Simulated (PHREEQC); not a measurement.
Solution (20 °C): 0.14 mol/kgw HF, 8.4e-05 mol/kgw (CH3)4NF, 0.011 mol/kgw (NH4)2SiF6 and 0.0032 mol/kgw H3PO4. It is in equilibrium with CO2 at log p = -2 (atm). Otherwise closed; pH follows from the charge balance.

Computed with PHREEQC (ion-association model, wateq4f.dat).

Problem. The ionic strength comes out as 0.0445 mol/kgw. What activity coefficients do H+, SiF6-2, F-, H2PO4-, HF2- get?

Solution. H+ 0.86, SiF6-2 0.48, F- 0.82, H2PO4- 0.84, HF2- 0.82.

Precipitation was switched off in this run. Complexes and solids missing from the database can't appear. (CH3)4N+ isn't in the database: it is added as a free cation with an ion size of 4 Å. wateq4f.dat counts part of the HF as a dimer, H2F2, which phreeqc.dat doesn't know; its constant is uncertain. H3PO4, which wateq4f.dat lacks, is added to it with the constant of phreeqc.dat. SiF6-2 is the database's only silicon fluoride.
